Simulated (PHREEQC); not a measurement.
Part of a PHREEQC output (ion-association model, wateq4f.dat) (species under 1e-09 mol/kgw left out):

```
Initial solution 1.

-----------------------------Solution composition------------------------------

	Elements           Molality       Moles

	F                 5.200e-03   5.200e-03
	Na                5.200e-03   5.200e-03
	P                 1.300e-01   1.300e-01

----------------------------Description of solution----------------------------

                                       pH  =   1.594      Charge balance
                                       pe  =   4.000
                        Activity of water  =   0.997
                 Ionic strength (mol/kgw)  =   3.443e-02
                       Mass of water (kg)  =   1.000e+00
                 Total alkalinity (eq/kg)  =  -1.300e-01
                       Temperature (°C)  =  15.00
                  Electrical balance (eq)  =  -1.878e-11
 Percent error, 100*(Cat-|An|)/(Cat+|An|)  =  -0.00
                               Iterations  =  12
                                  Total H  = 1.114024e+02
                                  Total O  = 5.602622e+01

----------------------------Distribution of species----------------------------

                                               Log       Log       Log    mole V
   Species          Molality    Activity  Molality  Activity     Gamma  cm³/mol

   H+              2.923e-02   2.545e-02    -1.534    -1.594    -0.060      0.00
   H2O             5.551e+01   9.971e-01     1.744    -0.001     0.000     18.03
F             5.200e-03
   HF              4.837e-03   4.875e-03    -2.315    -2.312     0.003     (0)
   F-              1.818e-04   1.523e-04    -3.740    -3.817    -0.077     (0)
   H2F2            8.741e-05   8.810e-05    -4.058    -4.055     0.003     (0)
   HF2-            3.107e-06   2.604e-06    -5.508    -5.584    -0.077     (0)
   NaF             3.829e-07   3.859e-07    -6.417    -6.414     0.003     (0)
Na            5.200e-03
   Na+             5.200e-03   4.402e-03    -2.284    -2.356    -0.072     (0)
   NaF             3.829e-07   3.859e-07    -6.417    -6.414     0.003     (0)
P             1.300e-01
   H3PO4           9.575e-02   9.651e-02    -1.019    -1.015     0.003     (0)
   H2PO4-          3.425e-02   2.914e-02    -1.465    -1.535    -0.070     (0)
   HPO4-2          1.295e-07   6.709e-08    -6.888    -7.173    -0.286     (0)

------------------------------Saturation indices-------------------------------

  Phase               SI** log IAP   log K(288 K,   1 atm)

  H2(g)           -11.19    -14.29   -3.11  H2
  H2O(g)           -1.78     -0.00    1.78  H2O
  O2(g)           -64.32    -67.13   -2.81  O2

**For a gas, SI = log10(fugacity). Fugacity = pressure * phi / 1 atm.
  For ideal gases, phi = 1.
```

Problem. What share of the F does its main species hold, and what mean charge does dissolved F carry?

Solution. HF holds 93 % of the F; over all its species the charge per F is -0.04.

No solid was allowed to form. H3PO4, which wateq4f.dat lacks, is added to it with the constant of phreeqc.dat. Rows of some solids may be left out of the saturation table. The pe isn't typed and stays at its default of 4, so the indices of metals, sulfur and redox gases mean little. Solids whose constants lack an enthalpy keep their 25 °C log K in the table.
